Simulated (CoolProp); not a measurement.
A single-stage vapour-compression cycle with R1234yf: evaporating at 255.15 K (dew point), condensing at 309.15 K (bubble point), superheat 8 K, subcooling 5 K, compressor efficiency 0.7, no pressure losses. Each further row changes one setting.

The numbers come from the reference Helmholtz-energy equation of state, Lemmon 2022 in CoolProp.

```csv
case,cooling COP,pressure ratio,discharge temperature (K),refrigerating effect (kJ/kg),volumetric capacity (kJ/m³)
as stated,2.54,5.62,326.3,116,1050
evaporating temperature 260.15 K,(withheld),(withheld),324.9,120,1300
condensing temperature 304.15 K,2.92,4.93,321.1,123,1110
subcooling 10 K,2.70,5.62,326.3,123,1110
superheat 18 K,2.60,5.62,(withheld),125,1080
compressor efficiency 0.6,2.18,5.62,333.3,116,1050
```

**Question.** Complete the blanks.

**Answer.** 
- evaporating temperature 260.15 K, cooling COP: 2.94
- evaporating temperature 260.15 K, pressure ratio: 4.64
- superheat 18 K, discharge temperature (K): 336.5
